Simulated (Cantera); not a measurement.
Input (Python, Cantera) and output of one run.

```python
import numpy as np
import cantera as ct

gas_names = """
    NO NO2 Mg N N2O
""".split()
cond_names = """
    MgO(s) MgO(L)
""".split()


def load(file, names, dense=False):
    # The tables refer to 1 bar. Condensed volumes are neglected.
    table = {s.name: s for s in ct.Species.list_from_file(file)}
    out = []
    for n in names:
        d = dict(table[n].input_data)
        d["thermo"] = dict(d["thermo"], **{"reference-pressure": 1e5})
        if dense:
            d["equation-of-state"] = {"model": "constant-volume", "density": "1e6 g/cm^3"}
        out.append(ct.Species.from_dict(d))
    return out


species = {s.name: s for s in load("nasa_gas.yaml", gas_names) + load("nasa_condensed.yaml", cond_names)}
# Each term lists the table entries of one substance; the one whose range holds T is used.
reactions = {
    'MgO + NO(g) = NO2(g) + Mg(g)':
        [(-1, ['MgO(s)', 'MgO(L)']), (-1, ['NO']), (1, ['NO2']), (1, ['Mg'])],
    '2 N(g) + MgO = Mg(g) + N2O(g)':
        [(-2, ['N']), (-1, ['MgO(s)', 'MgO(L)']), (1, ['Mg']), (1, ['N2O'])],
}


def pick(names, T):
    return next(species[n] for n in names if species[n].thermo.min_temp <= T <= species[n].thermo.max_temp)


results = []
for label, terms in reactions.items():
    print(label)
    print("     T/K   dH/kJ  dS/(J/K)   dG/kJ   log10 K")
    for T in [300, 2900, 2925, 2950, 2975, 3000]:
        used = [(nu, pick(names, T)) for nu, names in terms]
        dH = sum(nu * s.thermo.h(T) for nu, s in used) / 1e6
        dS = sum(nu * s.thermo.s(T) for nu, s in used) / 1e3
        dG = dH - T * dS / 1e3
        logK = -dG * 1e6 / (ct.gas_constant * T * np.log(10))
        results.append((label, T, dH, dS, dG, logK, [s.name for _, s in used]))
        print(f"{T:8g} {dH:8.1f} {dS:8.1f} {dG:8.1f} {logK:8.2f}")
```

Output:

```
MgO + NO(g) = NO2(g) + Mg(g)
     T/K   dH/kJ  dS/(J/K)   dG/kJ   log10 K
     300    691.3    151.1    645.9  -112.46
    2900    658.3    123.9    299.0    -5.39
    2925    657.9    123.8    295.9    -5.28
    2950    657.6    123.6    292.8    -5.18
    2975    657.2    123.5    289.7    -5.09
    3000    656.8    123.4    286.6    -4.99
2 N(g) + MgO = Mg(g) + N2O(g)
     T/K   dH/kJ  dS/(J/K)   dG/kJ   log10 K
     300   -115.4     35.0   -125.9    21.93
    2900   -158.6     -5.1   -143.7     2.59
    2925   -159.0     -5.3   -143.6     2.56
    2950   -159.4     -5.4   -143.5     2.54
    2975   -159.9     -5.6   -143.3     2.52
    3000   -160.3     -5.7   -143.2     2.49
```

Source: NASA polynomial tables (part measured, part estimated), evaluated in Cantera. Condensed species are held in their standard states even where they would react or evaporate.
